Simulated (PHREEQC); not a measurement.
PHREEQC input (ion-association model, wateq4f.dat):

```
SOLUTION 1
  temp 5
  units mol/kgw
  pH 7 charge
  S(-2) 0.054
  Na 0.2107
  As(3) 0.096
END
```

Output (species under 1e-12 mol/kgw left out):

```
Initial solution 1.

-----------------------------Solution composition------------------------------

	Elements           Molality       Moles

	As(3)             9.600e-02   9.600e-02
	Na                2.107e-01   2.107e-01
	S(-2)             5.400e-02   5.400e-02

----------------------------Description of solution----------------------------

                                       pH  =  13.124      Charge balance
                                       pe  =   4.000
                        Activity of water  =   0.993
                 Ionic strength (mol/kgw)  =   2.379e-01
                       Mass of water (kg)  =   1.000e+00
                 Total alkalinity (eq/kg)  =   2.107e-01
                       Temperature (°C)  =   5.00
                  Electrical balance (eq)  =   2.321e-13
 Percent error, 100*(Cat-|An|)/(Cat+|An|)  =   0.00
                               Iterations  =  11
                                  Total H  = 1.112648e+02
                                  Total O  = 5.582776e+01

----------------------------Distribution of species----------------------------

                                               Log       Log       Log    mole V
   Species          Molality    Activity  Molality  Activity     Gamma  cm³/mol

   OH-             3.495e-02   2.446e-02    -1.457    -1.612    -0.155     (0)
   H2O             5.551e+01   9.933e-01     1.744    -0.003     0.000     18.02
As(3)         9.600e-02
   H2AsO3-         9.292e-02   6.940e-02    -1.032    -1.159    -0.127     (0)
   HAsO3-2         2.347e-03   7.303e-04    -2.629    -3.136    -0.507     (0)
   AsS(OH)(HS)-    7.034e-04   5.162e-04    -3.153    -3.287    -0.134     (0)
   H3AsO3          1.552e-05   1.639e-05    -4.809    -4.785     0.024     (0)
   AsO3-3          1.285e-05   9.293e-07    -4.891    -6.032    -1.141     (0)
Na            2.107e-01
   Na+             2.107e-01   1.563e-01    -0.676    -0.806    -0.130     (0)
S(-2)         5.400e-02
   HS-             2.779e-02   1.945e-02    -1.556    -1.711    -0.155     (0)
   S-2             2.480e-02   7.192e-03    -1.606    -2.143    -0.538     (0)
   AsS(OH)(HS)-    7.034e-04   5.162e-04    -3.153    -3.287    -0.134     (0)
   H2S             2.494e-08   2.634e-08    -7.603    -7.579     0.024     (0)

------------------------------Saturation indices-------------------------------

  Phase               SI** log IAP   log K(278 K,   1 atm)

  Arsenolite       -7.80     -9.56   -1.76  As2O3
  As2S3(am)        -6.08    -54.06  -47.98  As2S3
  As_native       -42.17    -56.15  -13.98  As
  Claudetite       -7.86     -9.56   -1.70  As2O3
  H2(g)           -34.25    -37.30   -3.06  H2
  H2O(g)           -2.07     -0.00    2.06  H2O
  H2S(g)           -6.82     -7.58   -0.76  H2S
  O2(g)           -21.98    -24.70   -2.71  O2
  Orpiment         -4.44    -54.06  -49.61  As2S3
  Realgar         -15.16    -36.73  -21.57  AsS
  Sulfur           21.30      5.86  -15.44  S

**For a gas, SI = log10(fugacity). Fugacity = pressure * phi / 1 atm.
  For ideal gases, phi = 1.
```

No solid was allowed to form. Species that the database lacks are ignored. With this much S-2 the pH rests on the database's HS-/S-2 constant; if that pK is higher, the solution is more alkaline. At this temperature some constants are extrapolated from 25 °C, and those without enthalpy data are left unchanged. The database's pK near 12.9 for HS-/S-2 is now thought far too low, so its S-2 is overstated. The polysulfide entries of wateq4f.dat were taken out for this run. Rows of some solids may be left out of the saturation table. The pe isn't typed and stays at its default of 4, so the indices of metals, sulfur and redox gases mean little. Solids whose constants lack an enthalpy keep their 25 °C log K in the table.
